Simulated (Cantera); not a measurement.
Source: NASA polynomial tables (part measured, part estimated), evaluated in Cantera. Values are per mole of reaction as written; species without (g) are pure solids or liquids, kept so even where they would boil at 1 bar.

H2O2(g) + B2O3 ⇌ 2 HBO2(g) + O(g)

| T (K) | ΔH° (kJ) | ΔS° (J/K) | ΔG° (kJ) | log10 K |
|---|---|---|---|---|
| 1073 | 492.3 | 292.5 | 178.4 | -8.69 |
| 1173 | (withheld) | (withheld) | (withheld) | (withheld) |
| 1273 | (withheld) | (withheld) | (withheld) | (withheld) |
| 1373 | 481.8 | 283.8 | 92.1 | -3.50 |
| 1473 | (withheld) | (withheld) | (withheld) | (withheld) |

Problem. Complete the blanks.

Solution. 
- 1173, ΔH° (kJ): 488.6
- 1173, ΔS° (J/K): 289.2
- 1173, ΔG° (kJ): 149.4
- 1173, log10 K: -6.65
- 1273, ΔH° (kJ): 485.1
- 1273, ΔS° (J/K): 286.4
- 1273, ΔG° (kJ): 120.6
- 1273, log10 K: -4.95
- 1473, ΔH° (kJ): 478.5
- 1473, ΔS° (J/K): 281.5
- 1473, ΔG° (kJ): 63.8
- 1473, log10 K: -2.26
